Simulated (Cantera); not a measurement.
Standard-state values (1 bar) from the NASA 1993 polynomials, evaluated with Cantera. Values are per mole of reaction as written; species without (g) are pure solids or liquids, kept so even where they would boil at 1 bar.

**Question.** Between 300 and 548 K, where is each reaction favourable under standard conditions?
- Cl2(g) + TiCl2 ⇌ TiCl4(g)
- Ti + 4 HCl(g) ⇌ TiCl4(g) + 2 H2(g)
- TiCl4 ⇌ TiCl3 + Cl(g)

**Answer.** 
- Cl2(g) + TiCl2 ⇌ TiCl4(g): ΔG° is -261 kJ at 300 K and -271 kJ at 548 K; it stays negative (K > 1). ΔH° is -250 kJ and ΔS° 39 J/K at 548 K.
- Ti + 4 HCl(g) ⇌ TiCl4(g) + 2 H2(g): ΔG° is -345 kJ at 300 K and -306 kJ at 548 K; it stays negative (K > 1). ΔH° is -390 kJ and ΔS° -153 J/K at 548 K.
- TiCl4 ⇌ TiCl3 + Cl(g): ΔG° is 188 kJ at 300 K and 177 kJ at 548 K; it stays positive (K < 1). ΔH° is 198 kJ and ΔS° 37 J/K at 548 K.
